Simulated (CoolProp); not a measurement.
A single-stage vapour-compression cycle with R1234yf: evaporating at 205.15 K (dew point), condensing at 273.15 K (bubble point), superheat 5 K, subcooling 0 K, compressor efficiency 0.65, no pressure losses. Each further row changes one setting.

Values from CoolProp's reference Helmholtz-energy equation of state, Lemmon 2022.

```csv
case,cooling COP,pressure ratio,discharge temperature (K),refrigerating effect (kJ/kg),volumetric capacity (kJ/m³)
as stated,?,24.8,319.6,121,101
evaporating temperature 210.15 K,1.60,?,314.5,125,141
condensing temperature 268.15 K,1.57,20.9,313.5,128,107
subcooling 5 K,?,24.8,319.6,128,107
superheat 15 K,1.42,24.8,331.2,128,102
compressor efficiency 0.55,?,24.8,335.6,121,101
```

Task: Some entries are withheld; supply them.

Result: 
- as stated, cooling COP: 1.41
- evaporating temperature 210.15 K, pressure ratio: 18.0
- subcooling 5 K, cooling COP: 1.48
- compressor efficiency 0.55, cooling COP: 1.19
